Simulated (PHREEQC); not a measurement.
PHREEQC input (ion-association model, wateq4f.dat):

```
SOLUTION 1
  temp 20
  units mmol/kgw
  pH 7 charge
  Se(6) 11
  Na 22.21
  Cl 0.096
  Fe(3) 0.032
END
```

Output (species under 1e-10 mol/kgw left out):

```
Initial solution 1.

-----------------------------Solution composition------------------------------

	Elements           Molality       Moles

	Cl                9.600e-05   9.600e-05
	Fe(3)             3.200e-05   3.200e-05
	Na                2.221e-02   2.221e-02
	Se(6)             1.100e-02   1.100e-02

----------------------------Description of solution----------------------------

                                       pH  =  10.022      Charge balance
                                       pe  =   4.000
                        Activity of water  =   0.999
                 Ionic strength (mol/kgw)  =   3.321e-02
                       Mass of water (kg)  =   1.000e+00
                 Total alkalinity (eq/kg)  =   1.460e-04
                       Temperature (°C)  =  20.00
                  Electrical balance (eq)  =  -5.166e-15
 Percent error, 100*(Cat-|An|)/(Cat+|An|)  =  -0.00
                               Iterations  =   8
                                  Total H  = 1.110126e+02
                                  Total O  = 5.555043e+01

----------------------------Distribution of species----------------------------

                                               Log       Log       Log    mole V
   Species          Molality    Activity  Molality  Activity     Gamma  cm³/mol

   OH-             8.513e-05   7.142e-05    -4.070    -4.146    -0.076     (0)
   H+              1.091e-10   9.500e-11    -9.962   -10.022    -0.060      0.00
   H2O             5.551e+01   9.994e-01     1.744    -0.000     0.000     18.05
Cl            9.600e-05
   Cl-             9.600e-05   8.064e-05    -4.018    -4.093    -0.076     (0)
Fe(3)         3.200e-05
   Fe(OH)4-        2.888e-05   2.459e-05    -4.539    -4.609    -0.070     (0)
   Fe(OH)3         3.121e-06   3.145e-06    -5.506    -5.502     0.003     (0)
   Fe(OH)2+        3.400e-09   2.896e-09    -8.468    -8.538    -0.070     (0)
Na            2.221e-02
   Na+             2.221e-02   1.882e-02    -1.653    -1.725    -0.072     (0)
Se(6)         1.100e-02
   SeO4-2          1.100e-02   5.620e-03    -1.959    -2.250    -0.292     (0)

------------------------------Saturation indices-------------------------------

  Phase               SI** log IAP   log K(293 K,   1 atm)

  Fe(OH)2.7Cl.3     6.17      3.13   -3.04  Fe(OH)2.7Cl0.3
  Fe(OH)3(a)        2.48      7.37    4.89  Fe(OH)3
  Goethite          8.19      7.37   -0.82  FeOOH
  H2(g)           -28.04    -31.17   -3.13  H2
  H2O(g)           -1.64     -0.00    1.64  H2O
  Halite           -7.39     -5.82    1.57  NaCl
  Hematite         18.36     14.74   -3.62  Fe2O3
  Maghemite         8.35     14.74    6.39  Fe2O3
  O2(g)           -28.82    -31.68   -2.85  O2

**For a gas, SI = log10(fugacity). Fugacity = pressure * phi / 1 atm.
  For ideal gases, phi = 1.
```

Precipitation was switched off in this run. Examples of supersaturated solids here: Fe(OH)3(a), Hematite (slow to form). Others may be too. Species that the database lacks are ignored. Rows of some solids may be left out of the saturation table. The pe isn't typed and stays at its default of 4, so the indices of metals, sulfur and redox gases mean little.
